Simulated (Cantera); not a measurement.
A Cantera script and its output.

```python
import numpy as np
import cantera as ct

gas = ct.Solution("gri30.yaml")
gas.TPX = 725, 130000, {'C2H4': 1, 'O2': 3.41, 'N2': 12.8}
inlet = ct.Reservoir(gas, clone=True)
gas.equilibrate("HP")  # start burning
reactor = ct.IdealGasConstPressureReactor(gas, energy="on", clone=False)
exhaust = ct.Reservoir(gas, clone=True)
tau = [0.42, 0.12, 0.032, 0.009, 0.0025, 0.0007, 0.00019, 5.4e-05, 1.5e-05, 4.2e-06][0]
for a, b in ((inlet, reactor), (reactor, exhaust)):
    ct.MassFlowController(a, b, mdot=lambda t: reactor.mass / tau)
net = ct.ReactorNet([reactor])
show = ['C2H4', 'O2', 'NO', 'CH2CO', 'H2O2', 'CH2O', 'OH']

rows = []
print(f"{'tau/s':>10s}{'T/K':>9s}" + "".join(f"{s:>11s}" for s in show))
for tau in [0.42, 0.12, 0.032, 0.009, 0.0025, 0.0007, 0.00019, 5.4e-05, 1.5e-05, 4.2e-06]:
    net.initial_time = 0.0
    net.advance(30 * tau)
    before = gas.X
    net.advance(40 * tau)
    drift = np.max(np.abs(gas.X - before) / (gas.X + 1e-9))
    rows.append([gas.T, *gas[show].X, drift])
    print(f"{tau:10.3e}{gas.T:9.1f}" + "".join(f"{x:11.3e}" for x in gas[show].X))
```

Output:

```
     tau/s      T/K       C2H4         O2         NO      CH2CO       H2O2       CH2O         OH
 4.200e-01   2478.9  9.037e-08  2.730e-02  7.443e-03  2.381e-08  1.355e-07  1.288e-08  7.927e-03
 1.200e-01   2477.8  3.121e-07  2.764e-02  6.889e-03  8.353e-08  1.355e-07  4.452e-08  8.010e-03
 3.200e-02   2472.6  1.120e-06  2.866e-02  5.417e-03  3.162e-07  1.346e-07  1.607e-07  8.279e-03
 9.000e-03   2451.5  3.577e-06  3.068e-02  3.235e-03  1.157e-06  1.296e-07  5.123e-07  8.938e-03
 2.500e-03   2388.4  1.025e-05  3.407e-02  1.374e-03  4.338e-06  1.258e-07  1.433e-06  1.025e-02
 7.000e-04   2277.7  2.721e-05  3.836e-02  4.505e-04  1.468e-05  1.514e-07  3.640e-06  1.168e-02
 1.900e-04   2144.4  8.058e-05  4.310e-02  1.513e-04  4.571e-05  2.195e-07  1.018e-05  1.222e-02
 5.400e-05   2015.8  2.818e-04  4.997e-02  6.184e-05  1.446e-04  3.317e-07  3.313e-05  1.135e-02
 1.500e-05   1813.9  2.118e-03  7.351e-02  1.434e-05  7.824e-04  6.885e-07  1.994e-04  6.875e-03
 4.200e-06    725.0  5.811e-02  1.981e-01  5.029e-19  3.449e-16  2.726e-17  6.515e-16  3.245e-19
```

Model: GRI-Mech 3.0 (53 species, 325 reactions), integrated in Cantera. GRI-Mech 3.0 was tuned for natural gas; its chemistry of ethylene as a main component is partial and can be far from experiment.
